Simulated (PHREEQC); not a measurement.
Solution (50 °C): 0.0018 mol/kgw HCl, 0.087 mol/kgw FeCl3 and 0.00165 mol/kgw KCl. Closed to the air; pH follows from the charge balance.

Computed with PHREEQC (ion-association model, phreeqc.dat).

Problem. Give the saturation index SI = log(IAP/K) of Hematite (Fe2O3), Sylvite (KCl), Goethite (FeOOH), before anything precipitates. Which could form?

Solution. Hematite +10.45; Sylvite -4.84; Goethite +4.17. Supersaturated: Hematite, Goethite. (pH 1.75.)

Away from 25 °C the constants follow the database's enthalpies or fits; those with neither stay at their 25 °C values.
